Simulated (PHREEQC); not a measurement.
Part of a PHREEQC output (ion-association model, phreeqc.dat) (species under 1e-09 mol/kgw left out):

```
Initial solution 1.

-----------------------------Solution composition------------------------------

	Elements           Molality       Moles

	P                 2.900e-01   2.900e-01

----------------------------Description of solution----------------------------

                                       pH  =   1.384      Charge balance
                                       pe  =   4.000
    Specific Conductance (µS/cm,  25°C)  = 16079
                        Density (g/cm³)  =   1.01219
                               Volume (L)  =   1.01604
                        Activity of water  =   0.994
                 Ionic strength (mol/kgw)  =   4.834e-02
                       Mass of water (kg)  =   1.000e+00
                 Total alkalinity (eq/kg)  =  -2.900e-01
                       Temperature (°C)  =  25.00
                  Electrical balance (eq)  =   1.740e-14
 Percent error, 100*(Cat-|An|)/(Cat+|An|)  =   0.00
                               Iterations  =  12
                                  Total H  = 1.118824e+02
                                  Total O  = 5.666622e+01

----------------------------Distribution of species----------------------------

                                               Log       Log       Log    mole V
   Species          Molality    Activity  Molality  Activity     Gamma  cm³/mol

   H+              4.834e-02   4.134e-02    -1.316    -1.384    -0.068      0.00
   H2O             5.551e+01   9.942e-01     1.744    -0.003     0.000     18.07
P             2.900e-01
   H3PO4           2.417e-01   2.444e-01    -0.617    -0.612     0.005     47.41
   H2PO4-          4.834e-02   4.015e-02    -1.316    -1.396    -0.081     33.44
   HPO4-2          1.288e-07   6.030e-08    -6.890    -7.220    -0.330      7.42

------------------------------Saturation indices-------------------------------

  Phase               SI** log IAP   log K(298 K,   1 atm)

  H2(g)           -10.82    -13.92   -3.10  H2
  H2O(g)           -1.51     -0.00    1.50  H2O
  O2(g)           -61.66    -64.55   -2.89  O2

**For a gas, SI = log10(fugacity). Fugacity = pressure * phi / 1 atm.
  For ideal gases, phi = 1.
```

Q: What share of the P does its main species hold, and what mean charge does dissolved P carry?

A: H3PO4 holds 83 % of the P; over all its species the charge per P is -0.17.

This is a speciation only: nothing precipitates in the calculation. Rows of some solids may be left out of the saturation table. The pe isn't typed and stays at its default of 4, so the indices of metals, sulfur and redox gases mean little.
